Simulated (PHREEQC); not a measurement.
NaOH is added in steps, without added water, to 1 kg of water holding 30 mmol/kgw HF, 16 mmol/kgw CsF and 0.059 mmol/kgw H4SiO4, at 25 °C. Oxygen alone is held at its pressure in air (log pO2 = -0.68). The system is closed to CO2. Nothing may precipitate in this run.

Base run: PHREEQC, ion-association model, wateq4f.dat. Each further column changes one thing. The table gives H4SiO4 (mol/kgw).

```
NaOH added (mol)      base  HF from 0.03 to 0.015 mol/kgw  CsF left out  H4SiO4 from 5.9e-05 to 2.95e-05 mol/kgw  solids may form
----------------  --------  -----------------------------  ------------  ---------------------------------------  ---------------
0                 1.85e-12                       2.49e-11      4.39e-11                                 9.04e-13         1.85e-12
0.004             2.07e-12                       5.39e-11      2.59e-11                                 1.01e-12         2.07e-12
0.006             2.33e-12                       9.87e-11      2.19e-11                                 1.14e-12         2.33e-12
0.01              3.36e-12                       7.66e-10      2.00e-11                                 1.64e-12         3.36e-12
0.012             4.35e-12                        5.67e-9      2.16e-11                                 2.11e-12         4.35e-12
0.016             8.84e-12                        3.91e-6      3.30e-11                                 4.27e-12         8.84e-12
0.02              2.64e-11                        7.62e-7      7.94e-11                                 1.26e-11         2.64e-11
0.022             5.79e-11                        5.35e-7      1.60e-10                                 2.73e-11         5.79e-11
0.026             8.22e-10                        3.28e-7       1.96e-9                                 3.63e-10         8.22e-10
0.028              1.52e-8                        2.73e-7       3.39e-8                                  5.86e-9          1.52e-8
0.032              1.95e-6                        2.02e-7       1.95e-6                                  9.58e-7          1.95e-6
```

wateq4f.dat counts part of the HF as a dimer, H2F2, which phreeqc.dat doesn't know; its constant is uncertain. SiF6-2 is the database's only silicon fluoride. Solids allowed in the column 'solids may form': Quartz.
